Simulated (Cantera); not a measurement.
An adiabatic, constant-pressure homogeneous reactor starts with C2H4 : O2 : N2 = 1 : 2.14 : 8.06 (molar parts), at 1000 K and 58000 Pa. Integrator tolerance rtol = 1e-08.

Cantera simulation using GRI-Mech 3.0 (53 species, 325 reactions); the numbers are that mechanism's predictions, not measurements. GRI-Mech 3.0 was tuned for natural gas; its chemistry of ethylene as a main component is partial and can be far from experiment.

What does this change do: 0.97 parts H2 added?


```json
[
 {"quantity": "time of steepest temperature rise", "before": "0.282 s", "after": "56.8 ms"},
 {"quantity": "temperature at 1.00 s", "before": "2629 K", "after": "2569 K"},
 {"quantity": "equilibrium temperature", "before": "2629 K", "after": "2569 K"},
 {"quantity": "x(C2H4) at 1.00 s", "before": "<1e-12 (gas-phase equilibrium <1e-12)", "after": "<1e-12 (gas-phase equilibrium <1e-12)"},
 {"quantity": "x(O2) at 1.00 s", "before": "0.00202 (gas-phase equilibrium 0.00202)", "after": "0.000325 (gas-phase equilibrium 0.000325)"},
 {"quantity": "x(CH4) at 1.00 s", "before": "<1e-12 (gas-phase equilibrium <1e-12)", "after": "<1e-12 (gas-phase equilibrium <1e-12)"},
 {"quantity": "x(CH2CO) at 1.00 s", "before": "<1e-12 (gas-phase equilibrium <1e-12)", "after": "<1e-12 (gas-phase equilibrium <1e-12)"},
 {"quantity": "x(H2) at 1.00 s", "before": "0.0371 (gas-phase equilibrium 0.0371)", "after": "0.0817 (gas-phase equilibrium 0.0817)"},
 {"quantity": "x(C2H) at 1.00 s", "before": "<1e-12 (gas-phase equilibrium <1e-12)", "after": "<1e-12 (gas-phase equilibrium <1e-12)"}
]
```

What does this change do: constant volume in place of constant pressure?


```
quantity                                                            before                                    after
---------------------------------  ---------------------------------------  ---------------------------------------
time of steepest temperature rise                                  0.282 s                                  0.282 s
temperature at 1.00 s                                               2629 K                                   2892 K
equilibrium temperature                                             2629 K                                   2892 K
x(C2H4) at 1.00 s                    <1e-12 (gas-phase equilibrium <1e-12)    <1e-12 (gas-phase equilibrium <1e-12)
x(O2) at 1.00 s                    0.00202 (gas-phase equilibrium 0.00202)  0.00405 (gas-phase equilibrium 0.00405)
x(CH4) at 1.00 s                     <1e-12 (gas-phase equilibrium <1e-12)    <1e-12 (gas-phase equilibrium <1e-12)
x(CH2CO) at 1.00 s                   <1e-12 (gas-phase equilibrium <1e-12)    <1e-12 (gas-phase equilibrium <1e-12)
x(H2) at 1.00 s                      0.0371 (gas-phase equilibrium 0.0371)    0.0386 (gas-phase equilibrium 0.0386)
x(C2H) at 1.00 s                     <1e-12 (gas-phase equilibrium <1e-12)    <1e-12 (gas-phase equilibrium <1e-12)
```
